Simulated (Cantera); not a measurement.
A Cantera script and its output.

```python
import numpy as np
import cantera as ct

gas = ct.Solution("gri30.yaml")
gas.TPX = 350, 13332, {'C2H6': 1, 'O2': 4.73, 'N2': 17.8}
flame = ct.FreeFlame(gas, width=0.16)
flame.set_refine_criteria(ratio=3, slope=0.08, curve=0.16)
flame.transport_model = "mixture-averaged"
flame.solve(loglevel=0, auto=True)
flame.transport_model = "multicomponent"
flame.soret_enabled = False
flame.solve(loglevel=0, refine_grid=True)
z, T = flame.grid, flame.T
thick = (T[-1] - T[0]) / np.gradient(T, z).max()
show = ['C2H6', 'O2', 'H2', 'H2O2', 'N2O', 'H']
print(f"laminar burning velocity  {flame.velocity[0] * 100:.3f} cm/s")
print(f"burnt temperature         {T[-1]:.1f} K")
print(f"thermal thickness         {thick * 1e3:.4f} mm")
print(f"grid points               {len(z)}")
z0 = z[flame.heat_release_rate.argmax()]
print(f"{'z/mm':>9s}{'T/K':>9s}{'u/(m/s)':>9s}" + "".join(f"{s:>11s}" for s in show))
rows = []
for k in (-3, -2, -1.5, -1, -0.5, -0.25, 0, 0.25, 0.5, 1, 2, 4, 8):
    zz = z0 + k * thick
    rows.append([k * thick, np.interp(zz, z, T), np.interp(zz, z, flame.velocity),
                 *(np.interp(zz, z, flame.X[gas.species_index(s)]) for s in show)])
    print(f"{rows[-1][0] * 1e3:9.3f}{rows[-1][1]:9.1f}{rows[-1][2]:9.3f}" + "".join(f"{x:11.3e}" for x in rows[-1][3:]))
```

Output:

```
laminar burning velocity  55.569 cm/s
burnt temperature         1978.9 K
thermal thickness         2.4967 mm
grid points               148
     z/mm      T/K  u/(m/s)       C2H6         O2         H2       H2O2        N2O          H
   -7.490    350.1    0.556  4.248e-02  2.009e-01  4.208e-04  1.275e-08  2.182e-14 -2.866e-17
   -4.993    351.2    0.558  4.244e-02  2.006e-01  1.416e-03  2.693e-07  8.013e-13  1.451e-13
   -3.745    355.2    0.566  4.237e-02  2.001e-01  2.665e-03  1.229e-06  4.640e-12  9.315e-12
   -2.497    398.9    0.638  4.175e-02  1.963e-01  5.440e-03  1.064e-05  8.997e-11  4.099e-08
   -1.248    754.2    1.228  3.185e-02  1.671e-01  1.014e-02  3.163e-05  1.714e-09  2.756e-05
   -0.624   1131.8    1.873  1.575e-02  1.328e-01  1.241e-02  2.341e-05  4.833e-09  3.518e-04
    0.000   1482.6    2.485  1.501e-03  9.421e-02  1.218e-02  2.914e-06  1.098e-08  2.407e-03
    0.624   1597.8    2.681  8.204e-06  7.322e-02  8.356e-03  1.761e-07  1.973e-08  5.264e-03
    1.248   1624.8    2.718  1.031e-08  6.537e-02  6.399e-03  1.549e-07  2.596e-08  6.942e-03
    2.497   1657.5    2.758  4.270e-13  6.009e-02  6.018e-03  1.416e-07  2.933e-08  7.896e-03
    4.993   1700.5    2.817  1.134e-17  5.715e-02  5.934e-03  1.156e-07  3.025e-08  7.315e-03
    9.987   1755.8    2.897  1.458e-17  5.557e-02  5.152e-03  8.483e-08  3.323e-08  5.393e-03
   19.974   1819.8    2.991 -3.902e-18  5.415e-02  3.926e-03  5.747e-08  3.912e-08  3.236e-03
```

Model: GRI-Mech 3.0 (53 species, 325 reactions), integrated in Cantera. Burning velocities carry a grid error of a few per cent, more on coarse grids.
